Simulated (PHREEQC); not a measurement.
Solution (25 °C): 0.021 mol/kgw ZnSO4, 0.00043 mol/kgw KCl and 0.03 mol/kgw FeSO4. Closed to the air; pH follows from the charge balance.

Equilibrium calculation in PHREEQC: ion-association model, wateq4f.dat.

### Question
Give the saturation index SI = log(IAP/K) of Zn(OH)2-e (Zn(OH)2), Zincite(c) (ZnO), Melanterite (FeSO4:7H2O), Zn4(OH)6SO4 (Zn4(OH)6SO4), Zn(OH)2-a (Zn(OH)2), Goslarite (ZnSO4:7H2O), before anything precipitates. Which could form?

### Answer
Zn(OH)2-e -2.43; Zincite(c) -2.07; Melanterite -1.97; Zn4(OH)6SO4 -5.62; Zn(OH)2-a -3.38; Goslarite -2.46. All of them are undersaturated. (pH 5.73.)

A positive SI says that a solid can form, not how fast.
